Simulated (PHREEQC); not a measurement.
Part of a PHREEQC output (ion-association model, wateq4f.dat) (species under 1e-09 mol/kgw left out):

```
Initial solution 1.

-----------------------------Solution composition------------------------------

	Elements           Molality       Moles

	C(4)              4.100e-04   4.100e-04
	Cl                3.940e-01   3.940e-01
	Mg                1.900e-01   1.900e-01
	Na                1.482e-02   1.482e-02

----------------------------Description of solution----------------------------

                                       pH  =   8.600      Charge balance
                                       pe  =   4.000
                        Activity of water  =   0.990
                 Ionic strength (mol/kgw)  =   5.837e-01
                       Mass of water (kg)  =   1.000e+00
                 Total alkalinity (eq/kg)  =   8.200e-04
                       Total CO2 (mol/kg)  =   4.100e-04
                       Temperature (°C)  =  35.00
                  Electrical balance (eq)  =   1.274e-12
 Percent error, 100*(Cat-|An|)/(Cat+|An|)  =   0.00
                               Iterations  =   7
                                  Total H  = 1.110130e+02
                                  Total O  = 5.550772e+01

----------------------------Distribution of species----------------------------

                                               Log       Log       Log    mole V
   Species          Molality    Activity  Molality  Activity     Gamma  cm³/mol

   OH-             1.313e-05   8.084e-06    -4.882    -5.092    -0.211     (0)
   H+              3.324e-09   2.514e-09    -8.478    -8.600    -0.121      0.00
   H2O             5.551e+01   9.898e-01     1.744    -0.004     0.000     18.12
C(4)          4.100e-04
   HCO3-           1.587e-04   1.078e-04    -3.799    -3.967    -0.168     (0)
   MgCO3           1.252e-04   1.432e-04    -3.902    -3.844     0.058     (0)
   MgHCO3+         1.126e-04   7.148e-05    -3.948    -4.146    -0.197     (0)
   CO3-2           1.127e-05   2.399e-06    -4.948    -5.620    -0.672     (0)
   NaCO3-          1.114e-06   7.570e-07    -5.953    -6.121    -0.168     (0)
   NaHCO3          5.514e-07   6.307e-07    -6.259    -6.200     0.058     (0)
   CO2             4.890e-07   5.594e-07    -6.311    -6.252     0.058     (0)
Cl            3.940e-01
   Cl-             3.940e-01   2.475e-01    -0.405    -0.606    -0.202     (0)
Mg            1.900e-01
   Mg+2            1.895e-01   5.366e-02    -0.722    -1.270    -0.548     (0)
   MgOH+           2.598e-04   1.838e-04    -3.585    -3.736    -0.150     (0)
   MgCO3           1.252e-04   1.432e-04    -3.902    -3.844     0.058     (0)
   MgHCO3+         1.126e-04   7.148e-05    -3.948    -4.146    -0.197     (0)
Na            1.482e-02
   Na+             1.482e-02   1.040e-02    -1.829    -1.983    -0.154     (0)
   NaCO3-          1.114e-06   7.570e-07    -5.953    -6.121    -0.168     (0)
   NaHCO3          5.514e-07   6.307e-07    -6.259    -6.200     0.058     (0)

------------------------------Saturation indices-------------------------------

  Phase               SI** log IAP   log K(308 K,   1 atm)

  Brucite          -0.28     15.92   16.20  Mg(OH)2
  CO2(g)           -4.68     -6.25   -1.58  CO2
  H2(g)           -25.20    -28.39   -3.19  H2
  H2O(g)           -1.26     -0.00    1.26  H2O
  Halite           -4.19     -2.59    1.60  NaCl
  Magnesite         1.29     -6.89   -8.18  MgCO3
  Nahcolite        -5.49     -5.95   -0.46  NaHCO3
  Natron           -8.69     -9.63   -0.94  Na2CO3:10H2O
  O2(g)           -29.53    -32.48   -2.96  O2
  Thermonatrite    -9.65     -9.59    0.06  Na2CO3:H2O
  Trona           -14.32    -15.54   -1.22  NaHCO3:Na2CO3:2H2O

**For a gas, SI = log10(fugacity). Fugacity = pressure * phi / 1 atm.
  For ideal gases, phi = 1.
```

**Question.** What share of the C does its main species hold, and what mean charge does dissolved C carry?

**Answer.** HCO3- holds 39 % of the C; over all its species the charge per C is -0.17.

This is a speciation only: nothing precipitates in the calculation. Saturation is exceeded, for instance for Magnesite (slow to form); the values hold only as long as no solid forms. Species that the database lacks are ignored. Rows of some solids may be left out of the saturation table. The pe isn't typed and stays at its default of 4, so the indices of metals, sulfur and redox gases mean little. Solids whose constants lack an enthalpy keep their 25 °C log K in the table.
